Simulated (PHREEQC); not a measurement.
Part of a PHREEQC output (ion-association model, wateq4f.dat) (species under 1e-09 mol/kgw left out):

```
Initial solution 1.

-----------------------------Solution composition------------------------------

	Elements           Molality       Moles

	Br                6.800e-03   6.800e-03
	Cl                5.700e-02   5.700e-02
	Fe(3)             1.900e-02   1.900e-02
	K                 6.800e-03   6.800e-03

----------------------------Description of solution----------------------------

                                       pH  =   2.203      Charge balance
                                       pe  =   4.000
                        Activity of water  =   0.998
                 Ionic strength (mol/kgw)  =   1.023e-01
                       Mass of water (kg)  =   1.000e+00
                 Total alkalinity (eq/kg)  =  -3.800e-02
                       Temperature (°C)  =  20.00
                  Electrical balance (eq)  =  -1.211e-10
 Percent error, 100*(Cat-|An|)/(Cat+|An|)  =  -0.00
                               Iterations  =  11
                                  Total H  = 1.110276e+02
                                  Total O  = 5.551380e+01

----------------------------Distribution of species----------------------------

                                               Log       Log       Log    mole V
   Species          Molality    Activity  Molality  Activity     Gamma  cm³/mol

   H+              7.582e-03   6.260e-03    -2.120    -2.203    -0.083      0.00
   H2O             5.551e+01   9.985e-01     1.744    -0.001     0.000     18.05
Br            6.800e-03
   Br-             6.800e-03   5.315e-03    -2.167    -2.275    -0.107     (0)
Cl            5.700e-02
   Cl-             5.252e-02   4.013e-02    -1.280    -1.397    -0.117     (0)
   FeCl+2          3.725e-03   1.402e-03    -2.429    -2.853    -0.425     (0)
   FeCl2+          3.777e-04   2.952e-04    -3.423    -3.530    -0.107     (0)
   FeCl3           1.157e-06   1.185e-06    -5.937    -5.926     0.010     (0)
Fe(3)         1.900e-02
   Fe+3            7.626e-03   1.359e-03    -2.118    -2.867    -0.749     (0)
   FeCl+2          3.725e-03   1.402e-03    -2.429    -2.853    -0.425     (0)
   FeOH+2          2.757e-03   1.037e-03    -2.560    -2.984    -0.425     (0)
   Fe2(OH)2+4      1.844e-03   3.573e-05    -2.734    -4.447    -1.713     (0)
   FeCl2+          3.777e-04   2.952e-04    -3.423    -3.530    -0.107     (0)
   Fe3(OH)4+5      2.557e-04   5.392e-07    -3.592    -6.268    -2.676     (0)
   Fe(OH)2+        5.731e-05   4.518e-05    -4.242    -4.345    -0.103     (0)
   FeCl3           1.157e-06   1.185e-06    -5.937    -5.926     0.010     (0)
K             6.800e-03
   K+              6.800e-03   5.196e-03    -2.167    -2.284    -0.117     (0)

------------------------------Saturation indices-------------------------------

  Phase               SI** log IAP   log K(293 K,   1 atm)

  Fe(OH)2.7Cl.3     5.70      2.66   -3.04  Fe(OH)2.7Cl0.3
  Fe(OH)3(a)       -1.15      3.74    4.89  Fe(OH)3
  Goethite          4.56      3.74   -0.82  FeOOH
  H2(g)           -12.41    -15.53   -3.13  H2
  H2O(g)           -1.64     -0.00    1.64  H2O
  Hematite         11.11      7.48   -3.62  Fe2O3
  Maghemite         1.10      7.48    6.39  Fe2O3
  O2(g)           -60.10    -62.95   -2.85  O2

**For a gas, SI = log10(fugacity). Fugacity = pressure * phi / 1 atm.
  For ideal gases, phi = 1.
```

Problem. What share of the Cl does its main species hold, and what mean charge does dissolved Cl carry?

Solution. Cl- holds 92 % of the Cl; over all its species the charge per Cl is -0.78.

No solid was allowed to form. Saturation is exceeded, for instance for Hematite (slow to form), Goethite (slow to form); the values hold only as long as no solid forms. Rows of some solids may be left out of the saturation table. The pe isn't typed and stays at its default of 4, so the indices of metals, sulfur and redox gases mean little.
